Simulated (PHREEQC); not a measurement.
Part of a PHREEQC output (ion-association model, phreeqc.dat) (species under 1e-09 mol/kgw left out):

```
Initial solution 1.

-----------------------------Solution composition------------------------------

	Elements           Molality       Moles

	C(4)              3.697e-04   3.697e-04  Equilibrium with CO2(g)
	K                 1.200e-02   1.200e-02
	P                 1.200e-02   1.200e-02
	S(6)              1.900e-01   1.900e-01

----------------------------Description of solution----------------------------

                                       pH  =   0.781      Charge balance
                                       pe  =   4.000
    Specific Conductance (µS/cm,  20°C)  = 58914
                        Density (g/cm³)  =   1.01080
                               Volume (L)  =   1.00938
                        Activity of water  =   0.993
                 Ionic strength (mol/kgw)  =   2.509e-01
                       Mass of water (kg)  =   1.000e+00
                 Total alkalinity (eq/kg)  =  -3.800e-01
                       Total CO2 (mol/kg)  =   3.697e-04
                       Temperature (°C)  =  20.00
                  Electrical balance (eq)  =  -1.270e-10
 Percent error, 100*(Cat-|An|)/(Cat+|An|)  =  -0.00
                               Iterations  =  18
                                  Total H  = 1.114164e+02
                                  Total O  = 5.631496e+01

----------------------------Distribution of species----------------------------

                                               Log       Log       Log    mole V
   Species          Molality    Activity  Molality  Activity     Gamma  cm³/mol

   H+              2.094e-01   1.654e-01    -0.679    -0.781    -0.102      0.00
   H2O             5.551e+01   9.928e-01     1.744    -0.003     0.000     18.05
C(4)          3.697e-04
   CO2             3.697e-04   3.916e-04    -3.432    -3.407     0.025     34.19
   (CO2)2          2.242e-09   2.375e-09    -8.649    -8.624     0.025     68.37
   HCO3-           1.329e-09   9.756e-10    -8.876    -9.011    -0.134     25.31
K             1.200e-02
   K+              1.143e-02   7.961e-03    -1.942    -2.099    -0.157      9.21
   KSO4-           5.690e-04   4.176e-04    -3.245    -3.379    -0.134     34.39
P             1.200e-02
   H3PO4           1.129e-02   1.196e-02    -1.947    -1.922     0.025     47.12
   H2PO4-          7.108e-04   5.217e-04    -3.148    -3.283    -0.134     34.01
S(6)          1.900e-01
   HSO4-           1.594e-01   1.179e-01    -0.798    -0.928    -0.131     40.31
   SO4-2           3.008e-02   8.159e-03    -1.522    -2.088    -0.567     15.49
   KSO4-           5.690e-04   4.176e-04    -3.245    -3.379    -0.134     34.39

------------------------------Saturation indices-------------------------------

  Phase               SI** log IAP   log K(293 K,   1 atm)

  CO2(g)           -2.00     -3.41   -1.41  CO2	 Pressure   0.0 atm, phi 1.000
  H2(g)            -9.60    -12.69   -3.09  H2
  H2O(g)           -1.64     -0.00    1.63  H2O
  O2(g)           -65.79    -68.65   -2.85  O2

**For a gas, SI = log10(fugacity). Fugacity = pressure * phi / 1 atm.
  For ideal gases, phi = 1.
```

**Question.** What share of the S does its main species hold, and what mean charge does dissolved S carry?

**Answer.** HSO4- holds 84 % of the S; over all its species the charge per S is -1.16.

Precipitation was switched off in this run. Rows of some solids may be left out of the saturation table. The pe isn't typed and stays at its default of 4, so the indices of metals, sulfur and redox gases mean little.
